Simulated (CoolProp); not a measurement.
A single-stage vapour-compression cycle with the fluid: evaporating at 305.15 K (dew point), condensing at 336.15 K (bubble point), superheat 8 K, subcooling 0 K, compressor efficiency 0.75, no pressure losses. The same conditions are run with several fluids, on thermodynamics alone (safety and materials aside).

Computed with CoolProp (reference Helmholtz-energy equation of state of each fluid (R245fa: Akasaka 2015; R22: Kamei 1995; 1-butene: Lemmon 2005; R134a: Tillner-Roth 1994; R1336mzz(E): Akasaka 2023; R410A: Lemmon 2003)). Blends and air are pseudo-pure fits.

```tsv
fluid	cooling COP	pressure ratio	discharge temperature (K)	refrigerating effect (kJ/kg)	volumetric capacity (kJ/m³)
R245fa	6.38	2.63	344.5	152	1590
R22	5.72	2.06	361.9	140	?
1-butene	?	2.24	347.9	290	2510
R134a	5.83	2.21	350.9	132	4990
R1336mzz(E)	6.09	2.52	340.9	108	1820
R410A	4.68	2.07	360.8	122	?
```

### Question
What belongs in the gaps?

### Answer

- R22, volumetric capacity (kJ/m³): 7090
- 1-butene, cooling COP: 6.35
- R410A, volumetric capacity (kJ/m³): 9090
